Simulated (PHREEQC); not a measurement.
Part of a PHREEQC output (ion-association model, phreeqc.dat) (species under 1e-09 mol/kgw left out):

```
Initial solution 1.

-----------------------------Solution composition------------------------------

	Elements           Molality       Moles

	Al                2.914e-05   2.914e-05
	Ca                1.620e-02   1.620e-02
	Cl                1.659e-02   1.659e-02
	Cu(2)             9.461e-05   9.461e-05
	K                 2.545e-05   2.545e-05
	Li                5.317e-04   5.317e-04
	Mg                1.050e-02   1.050e-02
	Na                1.548e-02   1.548e-02
	S(6)              3.590e-02   3.590e-02

----------------------------Description of solution----------------------------

                                       pH  =   2.000
                                       pe  =   9.300
    Specific Conductance (µS/cm,  25°C)  = 8952
                        Density (g/cm³)  =   1.00172
                               Volume (L)  =   1.00360
                        Activity of water  =   0.998
                 Ionic strength (mol/kgw)  =   9.675e-02
                       Mass of water (kg)  =   1.000e+00
                 Total alkalinity (eq/kg)  =  -2.078e-02
                       Temperature (°C)  =  25.00
                  Electrical balance (eq)  =   2.127e-03
 Percent error, 100*(Cat-|An|)/(Cat+|An|)  =   1.72
                               Iterations  =   7
                                  Total H  = 1.110332e+02
                                  Total O  = 5.564980e+01

----------------------------Distribution of species----------------------------

                                               Log       Log       Log    mole V
   Species          Molality    Activity  Molality  Activity     Gamma  cm³/mol

   H+              1.210e-02   1.000e-02    -1.917    -2.000    -0.083      0.00
   H2O             5.551e+01   9.983e-01     1.744    -0.001     0.000     18.07
Al            2.914e-05
   AlSO4+          2.056e-05   1.600e-05    -4.687    -4.796    -0.109     (0)
   Al(SO4)2-       4.324e-06   3.366e-06    -5.364    -5.473    -0.109     (0)
   Al+3            4.218e-06   7.609e-07    -5.375    -6.119    -0.744    -41.12
   AlHSO4+2        3.774e-08   1.419e-08    -7.423    -7.848    -0.425     (0)
   AlOH+2          1.935e-09   7.546e-10    -8.713    -9.122    -0.409    -27.12
Ca            1.620e-02
   Ca+2            1.084e-02   4.274e-03    -1.965    -2.369    -0.404    -17.44
   CaSO4           4.944e-03   5.055e-03    -2.306    -2.296     0.010      7.50
   CaHSO4+         4.243e-04   3.323e-04    -3.372    -3.479    -0.106     (0)
Cl            1.659e-02
   Cl-             1.659e-02   1.276e-02    -1.780    -1.894    -0.114     18.33
   CuCl+           1.094e-06   8.443e-07    -5.961    -6.073    -0.113      0.94
   CuCl2           5.656e-09   5.784e-09    -8.247    -8.238     0.010     31.02
Cu(2)         9.461e-05
   Cu+2            6.084e-05   2.459e-05    -4.216    -4.609    -0.393    -25.96
   CuSO4           3.266e-05   3.340e-05    -4.486    -4.476     0.010     13.09
   CuCl+           1.094e-06   8.443e-07    -5.961    -6.073    -0.113      0.94
   CuCl2           5.656e-09   5.784e-09    -8.247    -8.238     0.010     31.02
K             2.545e-05
   K+              2.435e-05   1.867e-05    -4.614    -4.729    -0.115      9.24
   KSO4-           1.104e-06   8.724e-07    -5.957    -6.059    -0.102     34.37
Li            5.317e-04
   Li+             5.165e-04   4.118e-04    -3.287    -3.385    -0.098     -1.15
   LiSO4-          1.523e-05   1.196e-05    -4.817    -4.922    -0.105     (0)
Mg            1.050e-02
   Mg+2            6.461e-03   2.651e-03    -2.190    -2.577    -0.387    -21.15
   MgSO4           4.042e-03   4.133e-03    -2.393    -2.384     0.010      5.84
Na            1.548e-02
   Na+             1.498e-02   1.179e-02    -1.824    -1.928    -0.104     -1.10
   NaSO4-          4.974e-04   3.931e-04    -3.303    -3.406    -0.102     16.26
S(6)          3.590e-02
   SO4-2           1.765e-02   6.651e-03    -1.753    -2.177    -0.424     15.57
   HSO4-           8.258e-03   6.467e-03    -2.083    -2.189    -0.106     40.53
   CaSO4           4.944e-03   5.055e-03    -2.306    -2.296     0.010      7.50
   MgSO4           4.042e-03   4.133e-03    -2.393    -2.384     0.010      5.84
   NaSO4-          4.974e-04   3.931e-04    -3.303    -3.406    -0.102     16.26
   CaHSO4+         4.243e-04   3.323e-04    -3.372    -3.479    -0.106     (0)
   CuSO4           3.266e-05   3.340e-05    -4.486    -4.476     0.010     13.09
   AlSO4+          2.056e-05   1.600e-05    -4.687    -4.796    -0.109     (0)
   LiSO4-          1.523e-05   1.196e-05    -4.817    -4.922    -0.105     (0)
   Al(SO4)2-       4.324e-06   3.366e-06    -5.364    -5.473    -0.109     (0)
   KSO4-           1.104e-06   8.724e-07    -5.957    -6.059    -0.102     34.37
   AlHSO4+2        3.774e-08   1.419e-08    -7.423    -7.848    -0.425     (0)

------------------------------Saturation indices-------------------------------

  Phase               SI** log IAP   log K(298 K,   1 atm)

  Al(OH)3(a)      -10.92     -0.12   10.80  Al(OH)3
  Alunite         -14.04    -15.44   -1.40  KAl3(SO4)2(OH)6
  Gibbsite         -8.23     -0.12    8.11  Al(OH)3
  Gypsum            0.03     -4.55   -4.58  CaSO4:2H2O
  H2(g)           -22.65    -25.75   -3.10  H2
  H2O(g)           -1.50     -0.00    1.50  H2O
  Halite           -5.39     -3.82    1.57  NaCl
  O2(g)           -37.99    -40.88   -2.89  O2
  Sylvite          -7.52     -6.62    0.90  KCl

**For a gas, SI = log10(fugacity). Fugacity = pressure * phi / 1 atm.
  For ideal gases, phi = 1.
```

Problem. What share of the Al does its main species hold, and what mean charge does dissolved Al carry?

Solution. AlSO4+ holds 71 % of the Al; over all its species the charge per Al is 0.99.

This is a speciation only: nothing precipitates in the calculation. Rows of some solids may be left out of the saturation table.
